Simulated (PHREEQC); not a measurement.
Consider water at 25 °C with 0.02 mol/kgw HF, 0.12 mol/kgw NH4F, 6.8e-06 mol/kgw H4SiO4 and 0.012 mol/kgw H3PO4. Closed to the air; pH follows from the charge balance.

Equilibrium calculation in PHREEQC: ion-association model, phreeqc.dat.

Each row changes one thing in this solution. Precipitation was switched off in this run.

```tsv
case	pH	ionic strength (mol/kgw)	F- (mol/kgw)	HF (mol/kgw)	HF2- (mol/kgw)	H3PO4 (mol/kgw)	SI of Quartz (SiO2)
as made	3.68	0.120	0.0998	0.0228	0.00869	0.000273	-10.34
HF left out	…	0.120	0.105	0.00843	0.00338	9.76e-5	-8.66
temperature from 25 to 85 °C	4.18	0.120	0.0988	…	0.00932	0.000152	-7.00
NH4F replaced by NH4HCO3 at the same molality	6.59	0.124	0.0200	5.55e-6	4.24e-7	2.21e-7	-1.17
temperature from 25 to 35 °C	…	0.120	0.0993	0.0224	0.00909	0.000253	-9.75
H3PO4 from 0.012 to 0.0108 mol/kgw	3.70	0.120	0.101	0.0219	0.00846	0.000233	-10.28
```

Task: Complete the blanks.

Result: 
- HF left out, pH: 4.13
- temperature from 25 to 85 °C, HF (mol/kgw): 0.0225
- temperature from 25 to 35 °C, pH: 3.76

Species that the database lacks are ignored. Carbamate, which ammonia and carbonate form, is missing from the database. Away from 25 °C the constants follow the database's enthalpies or fits; those with neither stay at their 25 °C values. SiF6-2 is the database's only silicon fluoride.
